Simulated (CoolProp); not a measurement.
1000 sccm (0 °C, 1 atm) of nitrogen bubbles through liquid n-dodecane at 335.6 K and leaves saturated at a total pressure of 0.0071 MPa (ideal gas phase). Each further row changes one setting.

Model: reference Helmholtz-energy equation of state, Lemmon 2004, in CoolProp. It is a short technical equation, of lower accuracy than the large ones.

| case | vapour pressure (kPa) | mole fraction of vapour | delivery (mg/min) | delivery (sccm) | change of delivery for a bath 1 K warmer (%) |
|---|---|---|---|---|---|
| as stated | 0.265 | ? | ? | ? | ? |
| bath temperature 340.6 K | ? | ? | 404 | ? | 6.5 |
| total pressure 0.0142 MPa | 0.265 | 0.0186 | ? | 19.0 | 6.5 |

Problem. Fill in the missing entries.

Solution. 
- as stated, mole fraction of vapour: 0.0373
- as stated, delivery (mg/min): 294
- as stated, delivery (sccm): 38.7
- as stated, change of delivery for a bath 1 K warmer (%): 6.6
- bath temperature 340.6 K, vapour pressure (kPa): 0.359
- bath temperature 340.6 K, mole fraction of vapour: 0.0505
- bath temperature 340.6 K, delivery (sccm): 53.2
- total pressure 0.0142 MPa, delivery (mg/min): 144
